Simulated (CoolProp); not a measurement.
A single-stage vapour-compression cycle with the fluid: evaporating at 213.15 K (dew point), condensing at 262.15 K (bubble point), superheat 10 K, subcooling 2 K, compressor efficiency 0.75, no pressure losses. The same conditions are run with several fluids, on thermodynamics alone (safety and materials aside).

Values from CoolProp's reference Helmholtz-energy equation of state of each fluid (R134a: Tillner-Roth 1994; R410A: Lemmon 2003; CHF3 (R23): Penoncello 2003; carbonyl sulfide: Lemmon 2006; R1234ze(E): Thol 2016; hydrogen chloride: Thol 2018). Blends and air are pseudo-pure fits.

| fluid | cooling COP | pressure ratio | discharge temperature (K) | refrigerating effect (kJ/kg) | volumetric capacity (kJ/m³) |
|---|---|---|---|---|---|
| R134a | 2.71 | 12.1 | 313.9 | 186 | 164 |
| R410A | 2.63 | ? | 336.2 | 222 | 570 |
| CHF3 (R23) | ? | ? | 329.7 | 162 | 2050 |
| carbonyl sulfide | 2.65 | 7.37 | 372.3 | 265 | 548 |
| R1234ze(E) | ? | ? | 300.7 | ? | 115 |
| hydrogen chloride | 2.44 | 5.50 | 401.8 | ? | ? |

Question: Fill in the missing entries.

Answer: 
- R410A, pressure ratio: 8.68
- CHF3 (R23), cooling COP: 2.41
- CHF3 (R23), pressure ratio: 5.87
- R1234ze(E), cooling COP: 2.72
- R1234ze(E), pressure ratio: 12.7
- R1234ze(E), refrigerating effect (kJ/kg): 166
- hydrogen chloride, refrigerating effect (kJ/kg): 341
- hydrogen chloride, volumetric capacity (kJ/m³): 2480
